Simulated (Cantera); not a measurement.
An adiabatic, constant-volume homogeneous reactor starts with C2H4 : O2 : N2 = 1 : 2 : 7.52 (molar parts), equivalence ratio 1.5, at 1700 K and 18.0 bar. Integrator tolerance rtol = 1e-08.

Cantera simulation using GRI-Mech 3.0 (53 species, 325 reactions); the numbers are that mechanism's predictions, not measurements. GRI-Mech 3.0 was tuned for natural gas; its chemistry of ethylene as a main component is partial and can be far from experiment. The pressure lies above the range GRI-Mech 3.0 was tuned for (to about 10 atm). Above 3000 K some thermodynamic fits are extrapolated.

### Question
What does this change do: initial temperature 1700 to 1298 K?

### Answer
```
quantity                                                            before                                    after
---------------------------------  ---------------------------------------  ---------------------------------------
time of steepest temperature rise                                  1.18 µs                                 0.113 ms
temperature at 0.400 s                                              3435 K                                   3260 K
equilibrium temperature                                             3435 K                                   3260 K
x(C2H4) at 0.400 s                   <1e-12 (gas-phase equilibrium <1e-12)    <1e-12 (gas-phase equilibrium <1e-12)
x(O2) at 0.400 s                   0.00271 (gas-phase equilibrium 0.00271)  0.00116 (gas-phase equilibrium 0.00116)
x(N2O) at 0.400 s                  2.58e-6 (gas-phase equilibrium 2.58e-6)  1.58e-6 (gas-phase equilibrium 1.58e-6)
x(C2H6) at 0.400 s                   <1e-12 (gas-phase equilibrium <1e-12)    <1e-12 (gas-phase equilibrium <1e-12)
x(H2) at 0.400 s                     0.0497 (gas-phase equilibrium 0.0497)    0.0475 (gas-phase equilibrium 0.0475)
x(CH2O) at 0.400 s                 1.13e-7 (gas-phase equilibrium 1.13e-7)  1.28e-7 (gas-phase equilibrium 1.28e-7)
```
